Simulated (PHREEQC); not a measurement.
A solution holds 4.2 mol/kgw NaCl, 0.24 mol/kgw KCl and 0.00066 mol/kgw H4SiO4, at 25 °C and 500 atm. Closed to the air; pH follows from the charge balance.

All values are PHREEQC results (Pitzer model, pitzer.dat), not measurements.

Task: Give the saturation index SI = log(IAP/K) of Sylvite (KCl), Halite (NaCl), SiO2(a) (SiO2), before anything precipitates. Which could form?

Result: Sylvite -1.29; Halite -0.53; SiO2(a) -0.23. All of them are undersaturated. (pH 5.71.)

In brines, pH and single-ion activities rest on the MacInnes convention. Under pressure, the constants of complexes without a molar volume in the database are unreliable.

A positive SI says that a solid can form, not how fast.
